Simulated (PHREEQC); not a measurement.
0.032 mol of Quartz (SiO2) reacts with 1 kg of water holding 7.3 mmol/kgw NaCl at 40 °C by the database's rate law, with 9.9 m² per mol, salt factor 12. O2 is buffered at 0.21 atm. CO2 is held at log p = -3.4 (atm). No other solid was allowed to form.

Base run: PHREEQC, ion-association model, phreeqc.dat. Each further column changes one thing. The table gives dissolved Si (mol/kgw).

```json
[
 {"time (s)": "10000", "base": "4.40e-9", "surface area ten times larger": "4.39e-8", "temperature from 40 to 55 °C": "2.13e-8"},
 {"time (s)": "25100", "base": "1.10e-8", "surface area ten times larger": "1.10e-7", "temperature from 40 to 55 °C": "5.36e-8"},
 {"time (s)": "100000", "base": "4.40e-8", "surface area ten times larger": "4.39e-7", "temperature from 40 to 55 °C": "2.13e-7"},
 {"time (s)": "398000", "base": "1.75e-7", "surface area ten times larger": "1.74e-6", "temperature from 40 to 55 °C": "8.48e-7"},
 {"time (s)": "1000000", "base": "4.39e-7", "surface area ten times larger": "4.34e-6", "temperature from 40 to 55 °C": "2.12e-6"},
 {"time (s)": "2510000", "base": "1.10e-6", "surface area ten times larger": "1.07e-5", "temperature from 40 to 55 °C": "5.30e-6"},
 {"time (s)": "1.00e7", "base": "4.34e-6", "surface area ten times larger": "3.87e-5", "temperature from 40 to 55 °C": "2.05e-5"}
]
```

Constants without temperature data keep their 25 °C values here.
